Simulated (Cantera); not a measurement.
A perfectly stirred reactor is fed with CH₄ : CO₂ : H₂ = 1 : 0.57 : 0.36 (molar parts), at 1.00 bar; it is held at 2200 K, and followed from long to short residence time.

Model: GRI-Mech 3.0 (53 species, 325 reactions), integrated in Cantera. GRI-Mech 3.0 stops at C3 and has no aromatics, soot or wall deposition, so with more carbon than oxygen in the feed, carbon stays in small species such as C2H2 where larger ones or solid carbon would form.

x: mole fraction; the columns are a selection and need not sum to one.

| τ (s) | x CH₄ | x CO₂ | x H₂ | x CH₂ | x H₂O₂ | x O | x CH₂CO |
|---|---|---|---|---|---|---|---|
| 1.1 | 0.00137 | 8.42e-5 | 0.607 | [?] | <1e-12 | 2.15e-9 | 9.61e-7 |
| 0.51 | 0.00189 | 0.000179 | 0.606 | [?] | <1e-12 | 4.52e-9 | 1.58e-6 |
| 0.23 | 0.00272 | 0.000385 | 0.604 | [?] | <1e-12 | 9.54e-9 | 2.78e-6 |
| 0.11 | 0.00386 | 0.000768 | 0.600 | [?] | <1e-12 | 1.85e-8 | 4.85e-6 |
| 0.048 | 0.00573 | 0.00161 | 0.593 | [?] | <1e-12 | 3.65e-8 | 9.22e-6 |
| 0.022 | 0.00831 | 0.00308 | 0.581 | [?] | 3.32e-12 | 6.38e-8 | 1.68e-5 |
| 0.0099 | 0.0122 | 0.00567 | 0.563 | [?] | 9.68e-12 | 1.01e-7 | 3.04e-5 |
| 0.0045 | 0.0177 | 0.00997 | 0.539 | [?] | 2.31e-11 | 1.43e-7 | 5.18e-5 |
| 0.0021 | 0.0257 | 0.0171 | 0.511 | [?] | 4.37e-11 | 1.77e-7 | 7.98e-5 |
| 0.00094 | 0.0388 | 0.0306 | 0.481 | [?] | 6.68e-11 | 1.97e-7 | 0.000110 |
| 0.00043 | 0.0596 | 0.0546 | 0.459 | [?] | 7.54e-11 | 1.91e-7 | 0.000125 |

**Question.** Complete the blanks.

**Answer.** 
- 1.1, x CH₂: 1.96e-6
- 0.51, x CH₂: 2.70e-6
- 0.23, x CH₂: 3.84e-6
- 0.11, x CH₂: 5.36e-6
- 0.048, x CH₂: 7.79e-6
- 0.022, x CH₂: 1.10e-5
- 0.0099, x CH₂: 1.54e-5
- 0.0045, x CH₂: 2.11e-5
- 0.0021, x CH₂: 2.81e-5
- 0.00094, x CH₂: 3.64e-5
- 0.00043, x CH₂: 4.45e-5
